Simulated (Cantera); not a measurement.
Source: NASA polynomial tables (part measured, part estimated), evaluated in Cantera. Values are per mole of reaction as written; species without (g) are pure solids or liquids, kept so even where they would boil at 1 bar.

2 F(g) + SrCl2 = SrF2 + 2 Cl(g), with ΔH° = -304.7 kJ and ΔS° = -19.6 J/K at 300 K.

Task: How far is the shortcut ΔG° ≈ ΔH°(300 K) − T·ΔS°(300 K) from the full temperature-dependent value at 2700, 2725, 2750, 2775, 2800, 2825 K?

Result: 
| T (K) | shortcut (kJ) | full (kJ) | difference (kJ) | difference in log10 K | condensed phases |
|---|---|---|---|---|---|
| 2700 | -251.7 | -222.3 | -29.5 | 0.57 | SrCl2(l), SrF2(l) |
| 2725 | -251.3 | -221.6 | -29.7 | 0.57 | SrCl2(l), SrF2(l) |
| 2750 | -250.8 | -220.9 | -29.9 | 0.57 | SrCl2(l), SrF2(l) |
| 2775 | -250.3 | -220.2 | -30.1 | 0.57 | SrCl2(l), SrF2(l) |
| 2800 | -249.8 | -219.5 | -30.3 | 0.57 | SrCl2(l), SrF2(l) |
| 2825 | -249.3 | -218.8 | -30.5 | 0.56 | SrCl2(l), SrF2(l) |
The shortcut ignores heat capacities and the phase changes listed.
